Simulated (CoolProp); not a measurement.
The fluid at 249.64 K and 0.199 MPa expands adiabatically to 0.0134 MPa with isentropic efficiency 0.7. The same conditions are run with several fluids, on thermodynamics alone (safety and materials aside).

Values from CoolProp's reference Helmholtz-energy equation of state of each fluid (CH2F2 (R32): Tillner-Roth 1997; R13: Platzer 1990; CHF3 (R23): Penoncello 2003). The equations of Platzer and Polt are older, rougher fits.

Question: Rank CH2F2 (R32), R13, CHF3 (R23) by work (kJ/kg), highest first.

Answer: CH2F2 (R32) (59.0), CHF3 (R23) (42.9), R13 (30.2)

| fluid | final temperature (K) | final phase | final density (kg/m³) |
|---|---|---|---|
| CH2F2 (R32) | 188.5 | two-phase, vapour fraction 0.949 | 0.474 |
| R13 | 189.8 | gas | 0.892 |
| CHF3 (R23) | 175.2 | gas | 0.649 |
